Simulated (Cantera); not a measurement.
Mixture: C2H4 : O2 : N2 = 1 : 3.61 : 13.6 (molar parts), at 5.00 bar, adiabatic and at constant pressure. Ignition delay is the time to a rise of 400 K.

Detailed kinetics in Cantera: GRI-Mech 3.0 (53 species, 325 reactions). GRI-Mech 3.0 was tuned for natural gas; its chemistry of ethylene as a main component is partial and can be far from experiment.

**Question.** What does this change do: pressure from 5.00 bar to 13.0 bar?

**Answer.** 
```json
[
 {"quantity": "delay at 1050 K", "before": "42.1 ms", "after": "26.7 ms"},
 {"quantity": "delay at 1250 K", "before": "0.219 ms", "after": "0.320 ms"},
 {"quantity": "delay at 1450 K", "before": "12.4 µs", "after": "8.66 µs"},
 {"quantity": "delay at 1650 K", "before": "4.59 µs", "after": "2.16 µs"},
 {"quantity": "apparent activation energy between 1550 and 1750 K", "before": "85 kJ/mol", "after": "110 kJ/mol"}
]
```
The pressure lies above the range GRI-Mech 3.0 was tuned for (to about 10 atm).
